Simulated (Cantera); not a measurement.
An isothermal, constant-pressure homogeneous reactor starts with 0.355 % C2H6, 1.08 % O2, 98.6 % N2, at 1425 K and 0.880 bar.

Computed with Cantera and GRI-Mech 3.0 (53 species, 325 reactions).

One state of this run: x C2H6 = <1e-12; x O2 = 3.70e-9; x O = 9.33e-10; x C2H = <1e-12; x C2H2 = <1e-12. x: mole fraction; the columns are a selection and need not sum to one.

Q: Which value of t (s) does it belong to?
(A) 0.932
(B) 9.00e-6
(C) 6.39
(D) 0.0198

A: A, 0.932
